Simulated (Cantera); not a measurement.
Cantera with NASA thermochemical tables; ideal gases at 1 bar, condensed phases pure. Values are per mole of reaction as written; species without (g) are pure solids or liquids, kept so even where they would boil at 1 bar.

3 NO(g) + 9 LiOH = 4 O3(g) + 9 Li(g) + 3 NH3(g)

```
T (K)  ΔH° (kJ)  ΔS° (J/K)  ΔG° (kJ)  log10 K  condensed phases
-----  --------  ---------  --------  -------  ----------------
550      5919.1     1683.2    4993.3  -474.22           LiOH(s)
600      5910.2     1667.7    4909.6  -427.41           LiOH(s)
650           ?          ?         ?        ?           LiOH(s)
700      5890.9     1638.0    4744.3  -354.02           LiOH(s)
750      5691.9     1370.2    4664.2  -324.84           LiOH(l)
800      5675.4     1349.0    4596.2  -300.10           LiOH(l)
850           ?          ?         ?        ?           LiOH(l)
900      5643.3     1311.1    4463.3  -259.04           LiOH(l)
```

Question: Fill in the missing entries.

Answer: 
- 650, ΔH° (kJ): 5900.8
- 650, ΔS° (J/K): 1652.7
- 650, ΔG° (kJ): 4826.6
- 650, log10 K: -387.86
- 850, ΔH° (kJ): 5659.2
- 850, ΔS° (J/K): 1329.3
- 850, ΔG° (kJ): 4529.3
- 850, log10 K: -278.33
